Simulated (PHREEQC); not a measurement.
Part of a PHREEQC output (ion-association model, wateq4f.dat) (species under 1e-09 mol/kgw left out):

```
Initial solution 1.

-----------------------------Solution composition------------------------------

	Elements           Molality       Moles

	As(5)             1.160e-02   1.160e-02
	Cl                8.400e-04   8.400e-04
	Fe(3)             2.800e-04   2.800e-04
	N(-3)             2.600e-03   2.600e-03

----------------------------Description of solution----------------------------

                                       pH  =   2.395      Charge balance
                                       pe  =   4.000
                        Activity of water  =   1.000
                 Ionic strength (mol/kgw)  =   8.257e-03
                       Mass of water (kg)  =   1.000e+00
                 Total alkalinity (eq/kg)  =  -9.560e-03
                       Temperature (°C)  =  20.00
                  Electrical balance (eq)  =   8.410e-17
 Percent error, 100*(Cat-|An|)/(Cat+|An|)  =   0.00
                               Iterations  =  11
                                  Total H  = 1.110553e+02
                                  Total O  = 5.555275e+01

----------------------------Distribution of species----------------------------

                                               Log       Log       Log    mole V
   Species          Molality    Activity  Molality  Activity     Gamma  cm³/mol

   H+              4.378e-03   4.027e-03    -2.359    -2.395    -0.036      0.00
   H2O             5.551e+01   9.997e-01     1.744    -0.000     0.000     18.05
As(5)         1.160e-02
   H2AsO4-         6.842e-03   6.228e-03    -2.165    -2.206    -0.041     (0)
   H3AsO4          4.758e-03   4.767e-03    -2.323    -2.322     0.001     (0)
   HAsO4-2         1.525e-07   1.046e-07    -6.817    -6.980    -0.164     (0)
Cl            8.400e-04
   Cl-             8.380e-04   7.616e-04    -3.077    -3.118    -0.041     (0)
   FeCl+2          1.989e-06   1.376e-06    -5.701    -5.861    -0.160     (0)
   FeCl2+          6.044e-09   5.501e-09    -8.219    -8.260    -0.041     (0)
Fe(3)         2.800e-04
   Fe+3            1.490e-04   7.030e-05    -3.827    -4.153    -0.326     (0)
   FeOH+2          1.207e-04   8.352e-05    -3.918    -4.078    -0.160     (0)
   Fe(OH)2+        6.201e-06   5.661e-06    -5.208    -5.247    -0.040     (0)
   FeCl+2          1.989e-06   1.376e-06    -5.701    -5.861    -0.160     (0)
   Fe2(OH)2+4      1.044e-06   2.316e-07    -5.981    -6.635    -0.654     (0)
   FeCl2+          6.044e-09   5.501e-09    -8.219    -8.260    -0.041     (0)
   Fe3(OH)4+5      4.606e-09   4.380e-10    -8.337    -9.359    -1.022     (0)
N(-3)         2.600e-03
   NH4+            2.600e-03   2.366e-03    -2.585    -2.626    -0.041     (0)

------------------------------Saturation indices-------------------------------

  Phase               SI** log IAP   log K(293 K,   1 atm)

  As2O5(cr)       -12.97     -4.64    8.32  As2O5
  Fe(OH)2.7Cl.3     4.42      1.38   -3.04  Fe(OH)2.7Cl0.3
  Fe(OH)3(a)       -1.86      3.03    4.89  Fe(OH)3
  Goethite          3.85      3.03   -0.82  FeOOH
  H2(g)           -12.79    -15.92   -3.13  H2
  H2O(g)           -1.64     -0.00    1.64  H2O
  Hematite          9.69      6.06   -3.62  Fe2O3
  Maghemite        -0.32      6.06    6.39  Fe2O3
  NH3(g)          -11.50     -9.63    1.87  NH3
  O2(g)           -59.33    -62.19   -2.85  O2
  Scorodite        -0.19    -20.44  -20.25  FeAsO4:2H2O

**For a gas, SI = log10(fugacity). Fugacity = pressure * phi / 1 atm.
  For ideal gases, phi = 1.
```

Q: What share of the Fe does its main species hold, and what mean charge does dissolved Fe carry?

A: Fe+3 holds 53 % of the Fe; over all its species the charge per Fe is 2.51.

No solid was allowed to form. Examples of supersaturated solids here: Hematite (slow to form), Goethite (slow to form). Others may be too. Species that the database lacks are ignored. The database's scorodite may be far more soluble than the real mineral, and it has no iron arsenate complexes; the constant wasn't checked at its source. Rows of some solids may be left out of the saturation table. The pe isn't typed and stays at its default of 4, so the indices of metals, sulfur and redox gases mean little.
